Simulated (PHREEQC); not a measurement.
Acid rinse or clean (model solution)

Make-up at 25 °C: 0.0018 mol/kgw H2SO4, 0.13 mol/kgw FeCl3 and 6.1e-05 mol/kgw CuCl2. Closed to the air; pH follows from the charge balance.

Model: ion-association model, phreeqc.dat, run in PHREEQC.

### Question
Give the saturation index SI = log(IAP/K) of Goethite (FeOOH), Hematite (Fe2O3), Fe(OH)3(a) (Fe(OH)3), before anything precipitates. Which could form?

### Answer
Goethite +3.88; Hematite +9.76; Fe(OH)3(a) -2.02. Supersaturated: Goethite, Hematite. (pH 1.82.)

A positive SI says that a solid can form, not how fast.
